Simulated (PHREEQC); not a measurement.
PHREEQC input (Pitzer model, pitzer.dat):

```
SOLUTION 1
  temp 65
  units mol/kgw
  pH 7 charge
  S(6) 0.63
  Na 1.26
  Cl 0.16
  Mg 0.08
END
```

Output (species under 1e-10 mol/kgw left out):

```
Initial solution 1.

-----------------------------Solution composition------------------------------

	Elements           Molality       Moles

	Cl                1.600e-01   1.600e-01
	Mg                8.000e-02   8.000e-02
	Na                1.260e+00   1.260e+00
	S(6)              6.300e-01   6.300e-01

----------------------------Description of solution----------------------------

                                       pH  =   6.738      Charge balance
                                       pe  =   4.000
    Specific Conductance (µS/cm,  65°C)  = 132130
                        Density (g/cm³)  =   1.05846
                               Volume (L)  =   1.03651
                        Activity of water  =   0.973
                 Ionic strength (mol/kgw)  =   2.130e+00
                       Mass of water (kg)  =   1.000e+00
                 Total alkalinity (eq/kg)  =   1.580e-14
                       Temperature (°C)  =  65.00
                  Electrical balance (eq)  =   2.939e-10
 Percent error, 100*(Cat-|An|)/(Cat+|An|)  =   0.00
                               Iterations  =   9
                         Gamma iterations  =   4
                      Osmotic coefficient  =   0.71249
                         Density of water  =   0.98054
                                  Total H  = 1.110124e+02
                                  Total O  = 5.802622e+01

----------------------------Distribution of species----------------------------

                                                    MacInnes  MacInnes
                                MacInnes       Log       Log       Log    mole V
   Species          Molality    Activity  Molality  Activity     Gamma  cm³/mol

   OH-             1.359e-06   6.692e-07    -5.867    -6.174    -0.308      0.22
   H+              4.281e-07   1.827e-07    -6.368    -6.738    -0.370      0.00
   H2O             5.551e+01   9.730e-01     1.744    -0.012     0.000     18.37
Cl            1.600e-01
   Cl-             1.600e-01   9.245e-02    -0.796    -1.034    -0.238     19.58
Mg            8.000e-02
   Mg+2            8.000e-02   5.014e-03    -1.097    -2.300    -1.203    -20.65
   MgOH+           2.515e-06   9.003e-07    -5.599    -6.046    -0.446     (0)
Na            1.260e+00
   Na+             1.260e+00   6.491e-01     0.100    -0.188    -0.288      1.08
S(6)          6.300e-01
   SO4-2           6.300e-01   3.155e-02    -0.201    -1.501    -1.300     21.96
   HSO4-           3.445e-06   1.788e-06    -5.463    -5.748    -0.285     43.02

------------------------------Saturation indices-------------------------------

  Phase               SI** log IAP   log K(338 K,   1 atm)

  Bischofite       -8.54     -4.44    4.10  MgCl2:6H2O
  Brucite          -4.19    -14.65  -10.46  Mg(OH)2
  Epsomite         -2.26     -3.88   -1.63  MgSO4:7H2O
  H2O(g)           -0.62     -0.01    0.61  H2O
  Halite           -2.84     -1.22    1.62  NaCl
  Hexahydrite      -2.19     -3.87   -1.68  MgSO4:6H2O
  Kieserite        -2.69     -3.81   -1.12  MgSO4:H2O
  Leonhardite      -2.96     -3.85   -0.89  MgSO4:4H2O
  MgCl2_2H2O      -16.01     -4.39   11.62  MgCl2:2H2O
  MgCl2_4H2O      -10.59     -4.42    6.17  MgCl2:4H2O
  Mirabilite       -1.98     -2.00   -0.02  Na2SO4:10H2O
  Pentahydrite     -2.58     -3.86   -1.28  MgSO4:5H2O
  Thenardite       -1.37     -1.88   -0.50  Na2SO4

**For a gas, SI = log10(fugacity). Fugacity = pressure * phi / 1 atm.
  For ideal gases, phi = 1.
```

No solid was allowed to form. Species that the database lacks are ignored. Away from 25 °C the constants follow the database's enthalpies or fits; those with neither stay at their 25 °C values. Rows of some solids may be left out of the saturation table. The pe isn't typed and stays at its default of 4, so the indices of metals, sulfur and redox gases mean little. Solids whose constants lack an enthalpy keep their 25 °C log K in the table.
